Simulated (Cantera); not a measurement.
A perfectly stirred reactor is fed with C₂H₆ : O₂ : N₂ = 1 : 5.93 : 54 (molar parts), equivalence ratio 0.59, at 100000 Pa; it is adiabatic with a 400 K inlet, and is followed from long to short residence time, starting on the burning branch (τ in s: 0.091, 0.031, 0.011, 0.0037, 0.0013, 0.00043, 0.00015, 5.1e-05, 1.8e-05).

Cantera simulation using GRI-Mech 3.0 (53 species, 325 reactions); the numbers are that mechanism's predictions, not measurements.

Problem. What does this change do: inlet temperature 400 to 623 K?

Solution. 
```json
[
 {"quantity": "state", "before": "not burning at any residence time tried", "after": "not reached"},
 {"quantity": "x(C₂H₆) at τ = 91.0 ms", "before": "0.0164", "after": "8.14e-6"},
 {"quantity": "x(O₂) at τ = 91.0 ms", "before": "0.0973", "after": "0.0400"},
 {"quantity": "x(HCN) at τ = 91.0 ms", "before": "<1e-12", "after": "9.67e-10"},
 {"quantity": "x(C₂H) at τ = 91.0 ms", "before": "<1e-12", "after": "5.41e-11"},
 {"quantity": "x(H₂) at τ = 91.0 ms", "before": "<1e-12", "after": "5.80e-5"},
 {"quantity": "x(C₂H₆) at τ = 1.30 ms", "before": "0.0164", "after": "0.0164"},
 {"quantity": "x(O₂) at τ = 1.30 ms", "before": "0.0973", "after": "0.0973"},
 {"quantity": "x(HCN) at τ = 1.30 ms", "before": "<1e-12", "after": "<1e-12"},
 {"quantity": "x(C₂H) at τ = 1.30 ms", "before": "<1e-12", "after": "<1e-12"},
 {"quantity": "x(H₂) at τ = 1.30 ms", "before": "<1e-12", "after": "<1e-12"},
 {"quantity": "blow-out, bracketed by the residence times tried", "before": "not reached", "after": "burning at 11.0 ms, out at 3.70 ms"}
]
```
